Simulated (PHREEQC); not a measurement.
## Silver or lead bath: an equilibrium model

Solution (25 °C): 0.0027 mol/kgw Pb(NO3)2 and 0.017 mol/kgw NaCl. Closed to the air; pH follows from the charge balance.

All values are PHREEQC results (ion-association model, wateq4f.dat), not measurements.

Give the saturation index SI = log(IAP/K) of Pb(OH)2 (Pb(OH)2), Halite (NaCl), Cotunnite (PbCl2), Litharge (PbO), before anything precipitates. Which could form?

Pb(OH)2 -0.48; Halite -5.27; Cotunnite -1.91; Litharge -5.05. All of them are undersaturated. (pH 5.32.)

A positive SI says that a solid can form, not how fast.
